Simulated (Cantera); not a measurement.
Standard-state values (1 bar) from the NASA 1993 polynomials, evaluated with Cantera. Values are per mole of reaction as written; species without (g) are pure solids or liquids, kept so even where they would boil at 1 bar.

Q: Between 300 and 1348 K, where is each reaction favourable under standard conditions?
- 3 Li2O = O3(g) + 6 Li(g)

A: 
- 3 Li2O = O3(g) + 6 Li(g): ΔG° is 2606 kJ at 300 K and 1638 kJ at 1348 K; it stays positive (K < 1). ΔH° is 2828 kJ and ΔS° 882 J/K at 1348 K.
